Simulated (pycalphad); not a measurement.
An equivalent pycalphad script:

```python
from pycalphad import Database, equilibrium, calculate, variables as v
import numpy as np
db = Database('COST507.tdb')
comps = ['SI', 'TI', 'VA']
phases = ['BCC_A2', 'DIAMOND_A4', 'HCP_A3', 'LIQUID', 'SI2TI', 'SI3TI5', 'SI4TI5', 'SITI', 'SITI3']
from pycalphad.mapping import BinaryStrategy
m = BinaryStrategy(db, comps, phases, {v.X('TI'): (0, 1, 0.02), v.T: (500, 2600, 10), v.P: 101325, v.N: 1})
m.do_map()
```

All values are pycalphad results on the COST 507 light-alloy database (1999) (1 atm), not direct measurements. The data set is of 1999 and partly superseded. Kinetics are ignored, which matters at the lower temperatures.

Three-phase equilibria found:

```
type                  reaction on cooling   T (K)  Ti in phase 1 (wt.%)  Ti in phase 2 (wt.%)  Ti in phase 3 (wt.%)
----------  -----------------------------  ------  --------------------  --------------------  --------------------
peritectic       liquid + SI3TI5 → SI4TI5  2192.6                  63.9                  68.1                  72.1
peritectic         liquid + SI4TI5 → SITI  1842.8                  52.7                  63.0                  68.1
eutectic            liquid → SI2TI + SITI  1747.4                  46.0                  49.3                  63.0
eutectic            liquid → SI3TI5 + bcc  1613.0                  75.5                  91.9                  97.1
eutectic    liquid → diamond (Si) + SI2TI  1604.3                 <0.01                  27.9                  46.0
eutectoid               bcc → SITI3 + hcp  1139.4                  83.6                 99.31                 99.71
```

Phases 1 to 3 are ordered by rising Ti content. The map covers 500 K to 2600 K; reactions that its mapper missed or could not classify are not listed.

Database names, with the compositions (at.%) that they take in these runs: SI3TI5: Ti 60-64 Si 36-40; SI4TI5: Ti 56 Si 44; SITI: Si 50 Ti 50; SI2TI: Si 67 Ti 33; SITI3: Ti 75 Si 25.
